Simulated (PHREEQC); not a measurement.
Part of a PHREEQC output (ion-association model, phreeqc.dat) (species under 1e-09 mol/kgw left out):

```
Initial solution 1.

-----------------------------Solution composition------------------------------

	Elements           Molality       Moles

	Cl                1.900e-04   1.900e-04
	Li                1.900e-04   1.900e-04
	Mn(2)             7.900e-03   7.900e-03
	S(6)              9.500e-03   9.500e-03

----------------------------Description of solution----------------------------

                                       pH  =   2.843      Charge balance
                                       pe  =   4.000
    Specific Conductance (µS/cm,  75°C)  = 3909
                        Density (g/cm³)  =   0.97609
                               Volume (L)  =   1.02589
                        Activity of water  =   1.000
                 Ionic strength (mol/kgw)  =   2.163e-02
                       Mass of water (kg)  =   1.000e+00
                 Total alkalinity (eq/kg)  =  -3.200e-03
                       Temperature (°C)  =  75.00
                  Electrical balance (eq)  =   4.726e-11
 Percent error, 100*(Cat-|An|)/(Cat+|An|)  =   0.00
                               Iterations  =   7
                                  Total H  = 1.110156e+02
                                  Total O  = 5.554422e+01

----------------------------Distribution of species----------------------------

                                               Log       Log       Log    mole V
   Species          Molality    Activity  Molality  Activity     Gamma  cm³/mol

   H+              1.637e-03   1.434e-03    -2.786    -2.843    -0.057      0.00
   H2O             5.551e+01   9.997e-01     1.744    -0.000     0.000     18.48
Cl            1.900e-04
   Cl-             1.879e-04   1.599e-04    -3.726    -3.796    -0.070     17.74
   MnCl+           2.082e-06   1.786e-06    -5.682    -5.748    -0.067      1.12
Li            1.900e-04
   Li+             1.878e-04   1.621e-04    -3.726    -3.790    -0.064     -2.34
   LiSO4-          2.220e-06   1.905e-06    -5.654    -5.720    -0.067     (0)
Mn(2)         7.900e-03
   Mn+2            4.942e-03   2.741e-03    -2.306    -2.562    -0.256    -19.97
   MnSO4           2.956e-03   2.971e-03    -2.529    -2.527     0.002      9.66
   MnCl+           2.082e-06   1.786e-06    -5.682    -5.748    -0.067      1.12
   MnOH+           1.878e-09   1.611e-09    -8.726    -8.793    -0.067     (0)
S(6)          9.500e-03
   SO4-2           4.979e-03   2.692e-03    -2.303    -2.570    -0.267     16.03
   MnSO4           2.956e-03   2.971e-03    -2.529    -2.527     0.002      9.66
   HSO4-           1.563e-03   1.335e-03    -2.806    -2.875    -0.069     41.51
   LiSO4-          2.220e-06   1.905e-06    -5.654    -5.720    -0.067     (0)

------------------------------Saturation indices-------------------------------

  Phase               SI** log IAP   log K(348 K,   1 atm)

  H2(g)           -13.89    -17.02   -3.13  H2
  H2O(g)           -0.42     -0.00    0.42  H2O
  Hausmannite     -27.37     23.06   50.44  Mn3O4
  Manganite       -15.37      9.97   25.34  MnOOH
  O2(g)           -41.42    -44.52   -3.10  O2
  Pyrochroite     -12.08      3.12   15.20  Mn(OH)2
  Pyrolusite      -17.71     16.81   34.53  MnO2:H2O

**For a gas, SI = log10(fugacity). Fugacity = pressure * phi / 1 atm.
  For ideal gases, phi = 1.
```

**Question.** What share of the Cl does its main species hold, and what mean charge does dissolved Cl carry?

**Answer.** Cl- holds 99 % of the Cl; over all its species the charge per Cl is -0.98.

Precipitation was switched off in this run. Away from 25 °C the constants follow the database's enthalpies or fits; those with neither stay at their 25 °C values. Rows of some solids may be left out of the saturation table. The pe isn't typed and stays at its default of 4, so the indices of metals, sulfur and redox gases mean little. Solids whose constants lack an enthalpy keep their 25 °C log K in the table.
